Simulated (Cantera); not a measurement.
Input: 1 mol C2H2, 0.0074 mol O2, 0.5 mol N2, at 623 K and 1.33 mbar.

Equilibrium computed with Cantera from the NASA thermochemical tables; the gas is ideal and each condensed phase is pure. Candidate condensed phases: C, C6H6, C7H8, C8H18, H2O; 136 gas species. Equilibrium is a limit: real reactors are often held back by kinetics, nucleation or transport.

Base state: H2 0.622, N2 0.342, CH4 0.0263, H2O 0.00810, CO 0.00130, CO2 0.000358, NH3 1.09e-5 (mole fractions); condensed: C(graphite).

Q: What changes in the equilibrium state with this change: N2 from 0.5 to 0.95 mol?

A: 
| species | before | after |
|---|---|---|
| N2 | 0.342 | 0.494 |
| H2 | 0.622 | 0.483 |
| CH4 | 0.0263 | 0.0158 |
| H2O | 0.00810 | 0.00586 |
| NH3 | 1.09e-5 | 8.92e-6 |
| CO2 | 0.000358 | 0.000312 |
| CO | 0.00130 | 0.00121 |
| C(graphite), mol | 1.96 | 1.97 |

Q: What changes in the equilibrium state with this change: C2H2 replaced by acetone?

A: 
```json
[
 {"species": "H2", "before": "0.622", "after": "0.635"},
 {"species": "N2", "before": "0.342", "after": "0.134"},
 {"species": "H2O", "before": "0.00810", "after": "0.115"},
 {"species": "CO2", "before": "0.000358", "after": "0.0696"},
 {"species": "CO", "before": "0.00130", "after": "0.0181"},
 {"species": "CH4", "before": "0.0263", "after": "0.0274"},
 {"species": "NH3", "before": "1.09e-5", "after": "7.03e-6"},
 {"species": "C(graphite), mol", "before": "1.96", "after": "2.57"}
]
```
The feed counts by its element totals alone.
